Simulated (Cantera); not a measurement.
A Cantera script and what it prints.

```python
import numpy as np
import cantera as ct

gas_names = """

""".split()
cond_names = """
    Ni3S2(I) Ni3S2(II) Ni3S2(L) Ni(cr) Ni(L) Ni3S4(s)
""".split()


# ... load() reads the species with a 1 bar reference pressure and builds the phases ...
species = {s.name: s for s in load("nasa_gas.yaml", gas_names) + load("nasa_condensed.yaml", cond_names)}
# Each term lists the table entries of one substance; the one whose range holds T is used.
reactions = {
    '2 Ni3S2 = 3 Ni + Ni3S4':
        [(-2, ['Ni3S2(I)', 'Ni3S2(II)', 'Ni3S2(L)']), (3, ['Ni(cr)', 'Ni(L)']), (1, ['Ni3S4(s)'])],
}


def pick(names, T):
    return next(species[n] for n in names if species[n].thermo.min_temp <= T <= species[n].thermo.max_temp)


results = []
for label, terms in reactions.items():
    print(label)
    print("     T/K   dH/kJ  dS/(J/K)   dG/kJ   log10 K")
    for T in [398, 423, 448, 473, 498, 523, 548, 573, 598]:
        used = [(nu, pick(names, T)) for nu, names in terms]
        dH = sum(nu * s.thermo.h(T) for nu, s in used) / 1e6
        dS = sum(nu * s.thermo.s(T) for nu, s in used) / 1e3
        dG = dH - T * dS / 1e3
        logK = -dG * 1e6 / (ct.gas_constant * T * np.log(10))
        results.append((label, T, dH, dS, dG, logK, [s.name for _, s in used]))
        print(f"{T:8g} {dH:8.1f} {dS:8.1f} {dG:8.1f} {logK:8.2f}")
```

Output:

```
2 Ni3S2 = 3 Ni + Ni3S4
     T/K   dH/kJ  dS/(J/K)   dG/kJ   log10 K
     398    132.4     11.0    128.1   -16.81
     423    132.7     11.7    127.8   -15.78
     448    133.1     12.4    127.5   -14.86
     473    133.4     13.2    127.2   -14.04
     498    133.8     14.1    126.8   -13.30
     523    134.3     15.0    126.5   -12.63
     548    134.9     16.0    126.1   -12.02
     573    135.5     17.2    125.7   -11.46
     598    136.3     18.5    125.2   -10.94
```

Source: NASA polynomial tables (part measured, part estimated), evaluated in Cantera. Condensed species are held in their standard states even where they would react or evaporate.
